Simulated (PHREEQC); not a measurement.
Predominance of Mn at 25 °C: total Mn 0.0003 mol/kgw, S(6) 0.00039, in an inert sodium salt; pH is set by adding NaOH or an inert acid, and the ionic strength runs from 0.0042 to 0.54 mol/kgw over the map. No CO2 enters from the air. The second axis is log10 of total C(4) in mol/kgw; Mn is present as Mn(2), closed to oxygen. The run lets Rhodochrosite, Pyrochroite precipitate or redissolve, and no other solid.  Each point names the form that holds most of the Mn.

Computed with PHREEQC (ion-association model, wateq4f.dat).

```
log total C(4) | pH from 4 to 13 in steps of 0.75
    -1 | A A A C C C C C C C C B B
  -1.5 | A A A C C C C C C C C B B
    -2 | A A A C C C C C C C C B B
  -2.5 | A A A C C C C C C C C B B
    -3 | A A A A C C C C C C C B B
  -3.5 | A A A A A C C C C C B B B
    -4 | A A A A A A A A B B B B B
  -4.5 | A A A A A A A A B B B B B
    -5 | A A A A A A A A B B B B B
  -5.5 | A A A A A A A A B B B B B
    -6 | A A A A A A A A B B B B B
  -6.5 | A A A A A A A A B B B B B
    -7 | A A A A A A A A B B B B B
```

Key: A = Mn+2, B = Pyrochroite (solid), C = Rhodochrosite (solid).

Phases and species missing from the database can't appear, and slow reactions may keep a real system off this map.
